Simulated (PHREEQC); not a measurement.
Na2CO3 is added in steps, without added water, to 1 kg of water holding 2.9 mmol/kgw NH4Cl, 22 mmol/kgw K2HPO4 and 0.058 mmol/kgw NaCl, at 25 °C. Oxygen is held at 0.21 atm. CO2 from the air is kept out. Solids allowed: Halite, Nahcolite, Natron. Others were left out.

Base run: PHREEQC, ion-association model, wateq4f.dat. Each further column changes one thing. The table gives CO3-2 (mol/kgw).

```json
[
 {"Na2CO3 added (mol)": "0", "base": "0", "database phreeqc.dat": "0", "Debye-Hückel limiting law": "0", "all activity coefficients set to 1": "0", "Davies equation for every ion": "0"},
 {"Na2CO3 added (mol)": "0.00011", "base": "4.08e-6", "database phreeqc.dat": "4.16e-6", "Debye-Hückel limiting law": "4.74e-6", "all activity coefficients set to 1": "3.00e-6", "Davies equation for every ion": "4.17e-6"},
 {"Na2CO3 added (mol)": "0.000165", "base": "6.51e-6", "database phreeqc.dat": "6.66e-6", "Debye-Hückel limiting law": "7.61e-6", "all activity coefficients set to 1": "4.74e-6", "Davies equation for every ion": "6.66e-6"},
 {"Na2CO3 added (mol)": "0.000275", "base": "1.23e-5", "database phreeqc.dat": "1.26e-5", "Debye-Hückel limiting law": "1.45e-5", "all activity coefficients set to 1": "8.75e-6", "Davies equation for every ion": "1.26e-5"},
 {"Na2CO3 added (mol)": "0.00033", "base": "1.57e-5", "database phreeqc.dat": "1.61e-5", "Debye-Hückel limiting law": "1.86e-5", "all activity coefficients set to 1": "1.11e-5", "Davies equation for every ion": "1.61e-5"},
 {"Na2CO3 added (mol)": "0.00044", "base": "2.36e-5", "database phreeqc.dat": "2.42e-5", "Debye-Hückel limiting law": "2.82e-5", "all activity coefficients set to 1": "1.63e-5", "Davies equation for every ion": "2.42e-5"},
 {"Na2CO3 added (mol)": "0.00055", "base": "3.32e-5", "database phreeqc.dat": "3.41e-5", "Debye-Hückel limiting law": "3.98e-5", "all activity coefficients set to 1": "2.26e-5", "Davies equation for every ion": "3.40e-5"},
 {"Na2CO3 added (mol)": "0.000605", "base": "3.86e-5", "database phreeqc.dat": "3.97e-5", "Debye-Hückel limiting law": "4.65e-5", "all activity coefficients set to 1": "2.62e-5", "Davies equation for every ion": "3.95e-5"},
 {"Na2CO3 added (mol)": "0.000715", "base": "5.10e-5", "database phreeqc.dat": "5.24e-5", "Debye-Hückel limiting law": "6.15e-5", "all activity coefficients set to 1": "3.43e-5", "Davies equation for every ion": "5.22e-5"},
 {"Na2CO3 added (mol)": "0.00077", "base": "5.80e-5", "database phreeqc.dat": "5.96e-5", "Debye-Hückel limiting law": "6.99e-5", "all activity coefficients set to 1": "3.88e-5", "Davies equation for every ion": "5.93e-5"},
 {"Na2CO3 added (mol)": "0.00088", "base": "7.35e-5", "database phreeqc.dat": "7.55e-5", "Debye-Hückel limiting law": "8.86e-5", "all activity coefficients set to 1": "4.89e-5", "Davies equation for every ion": "7.51e-5"}
]
```

H3PO4, which wateq4f.dat lacks, is added to it with the constant of phreeqc.dat.  phreeqc.dat and wateq4f.dat share most of their constants, so their agreement is no independent check. Solids allowed in the column 'database phreeqc.dat': Halite, Sylvite.
